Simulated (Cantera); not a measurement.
Mixture: C2H4 : O2 : N2 = 1 : 5.77 : 21.7 (molar parts), equivalence ratio 0.52, at 5.00 bar, adiabatic and at constant pressure. Ignition delay is the time to a rise of 400 K.

Cantera simulation using GRI-Mech 3.0 (53 species, 325 reactions); the numbers are that mechanism's predictions, not measurements. GRI-Mech 3.0 was tuned for natural gas; its chemistry of ethylene as a main component is partial and can be far from experiment.

**Question.** What does this change do: pressure from 5.00 bar to 1.10 bar?

**Answer.** 
```csv
quantity,before,after
delay at 1150 K,2.50 ms,1.09 ms
delay at 1350 K,34.7 µs,80.9 µs
delay at 1550 K,8.47 µs,31.5 µs
delay at 1750 K,4.02 µs,16.6 µs
delay at 1950 K,2.36 µs,10.1 µs
apparent activation energy between 1750 and 1950 K,76 kJ/mol,71 kJ/mol
```

**Question.** What does this change do: 0.29 parts H2 added?

**Answer.** 
```json
[
 {"quantity": "delay at 1150 K", "before": "2.50 ms", "after": "0.795 ms"},
 {"quantity": "delay at 1350 K", "before": "34.7 µs", "after": "20.6 µs"},
 {"quantity": "delay at 1550 K", "before": "8.47 µs", "after": "6.30 µs"},
 {"quantity": "delay at 1750 K", "before": "4.02 µs", "after": "3.31 µs"},
 {"quantity": "delay at 1950 K", "before": "2.36 µs", "after": "2.04 µs"},
 {"quantity": "apparent activation energy between 1750 and 1950 K", "before": "76 kJ/mol", "after": "68 kJ/mol"}
]
```
